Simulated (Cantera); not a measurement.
An adiabatic, constant-volume homogeneous reactor starts with C₂H₄ : O₂ : N₂ = 1 : 1.67 : 9 (molar parts), equivalence ratio 1.8, at 1650 K and 11.0 bar.

Cantera simulation using GRI-Mech 3.0 (53 species, 325 reactions); the numbers are that mechanism's predictions, not measurements. GRI-Mech 3.0 was tuned for natural gas; its chemistry of ethylene as a main component is partial and can be far from experiment. Above 3000 K some thermodynamic fits are extrapolated.

**Question.** Predict: time of steepest temperature rise; temperature at 1.00 s; equilibrium temperature; x(O₂) at 1.00 s; x(H) at 1.00 s; x(NO) at 1.00 s; x(O) at 1.00 s.

**Answer.** 
```json
{
  "time_of_steepest_temperature_rise": "2.45 µs",
  "temperature at 1.00 s": "3106 K",
  "equilibrium_temperature": "3106 K",
  "x(O₂) at 1.00 s": "0.000212 (gas-phase equilibrium 0.000212)",
  "x(H) at 1.00 s": "0.0118 (gas-phase equilibrium 0.0118)",
  "x(NO) at 1.00 s": "0.00161 (gas-phase equilibrium 0.00161)",
  "x(O) at 1.00 s": "0.000488 (gas-phase equilibrium 0.000488)"
}
```
